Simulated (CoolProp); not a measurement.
A single-stage vapour-compression cycle with R1123: evaporating at 270.15 K (dew point), condensing at 300.15 K (bubble point), superheat 10 K, subcooling 5 K, compressor efficiency 0.85, no pressure losses. Each further row changes one setting.

The numbers come from the reference Helmholtz-energy equation of state, Akasaka 2020 in CoolProp.

```json
[
 {"case": "as stated", "cooling COP": "6.31", "pressure ratio": "2.25", "discharge temperature (K)": "320.7", "refrigerating effect (kJ/kg)": "146", "volumetric capacity (kJ/m³)": "6050"},
 {"case": "evaporating temperature 275.15 K", "cooling COP": "7.88", "pressure ratio": "1.94", "discharge temperature (K)": "318.9", "refrigerating effect (kJ/kg)": "149", "volumetric capacity (kJ/m³)": "7120"},
 {"case": "condensing temperature 295.15 K", "cooling COP": "7.87", "pressure ratio": "1.98", "discharge temperature (K)": "314.1", "refrigerating effect (kJ/kg)": "155", "volumetric capacity (kJ/m³)": "6380"},
 {"case": "subcooling 10 K", "cooling COP": "6.66", "pressure ratio": "2.25", "discharge temperature (K)": "320.7", "refrigerating effect (kJ/kg)": "155", "volumetric capacity (kJ/m³)": "6380"},
 {"case": "superheat 20 K", "cooling COP": "6.32", "pressure ratio": "2.25", "discharge temperature (K)": "330.5", "refrigerating effect (kJ/kg)": "156", "volumetric capacity (kJ/m³)": "6080"},
 {"case": "compressor efficiency 0.75", "cooling COP": "5.57", "pressure ratio": "2.25", "discharge temperature (K)": "323.4", "refrigerating effect (kJ/kg)": "146", "volumetric capacity (kJ/m³)": "6050"}
]
```
